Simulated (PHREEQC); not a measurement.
Make-up at 10 °C: 6.5 mmol/kgw H3AsO3, 17 mmol/kgw NH3 and 21 mmol/kgw NaCl. Closed to the air; pH follows from the charge balance.

The numbers come from PHREEQC with the ion-association model, wateq4f.dat.

| quantity | before | after |
|---|---|---|
| pH | 10.11 | 10.09 |
| H3AsO3 (mol/kgw) | 0.000948 | 0.000504 |
| SI of Arsenolite (As2O3) | -4.38 | -4.93 |

Task: Name the change that produced these shifts.
A) diluted 5-fold with water
B) NaCl left out
C) NaCl from 0.021 to 0.0021 mol/kgw
D) diluted 2-fold with water

Result: D, diluted 2-fold with water

Precipitation was switched off in this run. At this temperature some constants are extrapolated from 25 °C, and those without enthalpy data are left unchanged.
